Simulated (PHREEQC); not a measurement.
Part of a PHREEQC output (ion-association model, wateq4f.dat) (species under 1e-09 mol/kgw left out):

```
Initial solution 1.

-----------------------------Solution composition------------------------------

	Elements           Molality       Moles

	C(4)              3.100e-03   3.100e-03
	Cl                2.100e-01   2.100e-01
	K                 3.100e-03   3.100e-03
	Li                2.100e-01   2.100e-01
	Na                2.800e-03   2.800e-03

----------------------------Description of solution----------------------------

                                       pH  =  10.460      Charge balance
                                       pe  =   4.000
                        Activity of water  =   0.993
                 Ionic strength (mol/kgw)  =   2.182e-01
                       Mass of water (kg)  =   1.000e+00
                 Total alkalinity (eq/kg)  =   5.900e-03
                       Total CO2 (mol/kg)  =   3.100e-03
                       Temperature (°C)  =  25.00
                  Electrical balance (eq)  =  -4.917e-17
 Percent error, 100*(Cat-|An|)/(Cat+|An|)  =  -0.00
                               Iterations  =   9
                                  Total H  = 1.110136e+02
                                  Total O  = 5.551593e+01

----------------------------Distribution of species----------------------------

                                               Log       Log       Log    mole V
   Species          Molality    Activity  Molality  Activity     Gamma  cm³/mol

   OH-             4.091e-04   2.863e-04    -3.388    -3.543    -0.155     (0)
   H2O             5.551e+01   9.927e-01     1.744    -0.003     0.000     18.07
C(4)          3.100e-03
   CO3-2           2.355e-03   7.092e-04    -2.628    -3.149    -0.521     (0)
   HCO3-           7.085e-04   5.248e-04    -3.150    -3.280    -0.130     (0)
   NaCO3-          3.640e-05   2.697e-05    -4.439    -4.569    -0.130     (0)
   NaHCO3          5.732e-07   6.028e-07    -6.242    -6.220     0.022     (0)
   CO2             3.924e-08   4.126e-08    -7.406    -7.384     0.022     (0)
Cl            2.100e-01
   Cl-             2.100e-01   1.481e-01    -0.678    -0.830    -0.152     (0)
K             3.100e-03
   K+              3.100e-03   2.186e-03    -2.509    -2.660    -0.152     (0)
Li            2.100e-01
   Li+             2.100e-01   1.578e-01    -0.678    -0.802    -0.124     (0)
Na            2.800e-03
   Na+             2.763e-03   2.042e-03    -2.559    -2.690    -0.131     (0)
   NaCO3-          3.640e-05   2.697e-05    -4.439    -4.569    -0.130     (0)
   NaHCO3          5.732e-07   6.028e-07    -6.242    -6.220     0.022     (0)

------------------------------Saturation indices-------------------------------

  Phase               SI** log IAP   log K(298 K,   1 atm)

  CO2(g)           -5.92     -7.38   -1.47  CO2
  H2(g)           -28.92    -32.07   -3.15  H2
  H2O(g)           -1.51     -0.00    1.51  H2O
  Halite           -5.10     -3.52    1.58  NaCl
  Nahcolite        -5.42     -5.97   -0.55  NaHCO3
  Natron           -7.25     -8.56   -1.31  Na2CO3:10H2O
  O2(g)           -25.36    -28.25   -2.89  O2
  Thermonatrite    -8.66     -8.53    0.12  Na2CO3:H2O
  Trona           -13.71    -14.51   -0.80  NaHCO3:Na2CO3:2H2O

**For a gas, SI = log10(fugacity). Fugacity = pressure * phi / 1 atm.
  For ideal gases, phi = 1.
```

Problem. What share of the C does its main species hold, and what mean charge does dissolved C carry?

Solution. CO3-2 holds 76 % of the C; over all its species the charge per C is -1.76.

Precipitation was switched off in this run. Complexes and solids missing from the database can't appear. Rows of some solids may be left out of the saturation table. The pe isn't typed and stays at its default of 4, so the indices of metals, sulfur and redox gases mean little.
